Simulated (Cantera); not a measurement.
Dilute partial oxidation

A perfectly stirred reactor is fed with 0.329 % C2H6, 0.0827 % O2, 99.6 % N2, at 12.0 bar; it is held at 1275 K, and followed from long to short residence time.

Cantera simulation using GRI-Mech 3.0 (53 species, 325 reactions); the numbers are that mechanism's predictions, not measurements. GRI-Mech 3.0 stops at C3 and has no aromatics, soot or wall deposition, so with more carbon than oxygen in the feed, carbon stays in small species such as C2H2 where larger ones or solid carbon would form. The pressure lies above the range GRI-Mech 3.0 was tuned for (to about 10 atm).

| τ (s) | x C2H6 | x O2 | x HCO | x NO | x CH3 | x H2O2 | x H2O |
|---|---|---|---|---|---|---|---|
| 2.0 | 2.84e-5 | 2.04e-5 | 1.81e-11 | 5.68e-11 | 5.37e-7 | 1.10e-10 | 0.000399 |
| 0.67 | 5.17e-5 | 3.44e-5 | 4.54e-11 | 1.19e-10 | 7.34e-7 | 2.63e-10 | 0.000400 |
| 0.23 | 9.41e-5 | 5.80e-5 | 1.16e-10 | 2.31e-10 | 1.03e-6 | 5.87e-10 | 0.000403 |
| 0.077 | 0.000177 | 9.97e-5 | 3.09e-10 | 4.25e-10 | 1.49e-6 | 1.27e-9 | 0.000403 |
| 0.026 | 0.000336 | 0.000172 | 8.01e-10 | 6.93e-10 | 2.19e-6 | 2.69e-9 | 0.000392 |
| 0.0090 | 0.000635 | 0.000296 | 1.84e-9 | 8.72e-10 | 3.15e-6 | 5.76e-9 | 0.000355 |
| 0.0031 | 0.00120 | 0.000498 | 3.12e-9 | 5.79e-10 | 4.14e-6 | 1.25e-8 | 0.000261 |
x: mole fraction; the columns are a selection and need not sum to one.
